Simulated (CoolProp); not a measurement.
The fluid at 298.15 K and 0.119 MPa is compressed adiabatically to 0.299 MPa with isentropic efficiency 0.9. The same conditions are run with several fluids, on thermodynamics alone (safety and materials aside).

The numbers come from the reference Helmholtz-energy equation of state of each fluid (R245fa: Akasaka 2015; R142b: Lemmon 2006; R227EA: Lemmon 2016; CHF3 (R23): Penoncello 2003; R152A: Outcalt 1996) in CoolProp.

```
fluid       work (kJ/kg)  final temperature (K)  final density (kg/m³)
----------  ------------  ---------------------  ---------------------
R245fa              18.4                  322.8                   16.3
R142b               25.4                  330.6                   11.6
R227EA              14.6                  318.6                   20.6
CHF3 (R23)          38.6                  349.6                   7.30
R152A               39.4                  337.6                   7.34
```
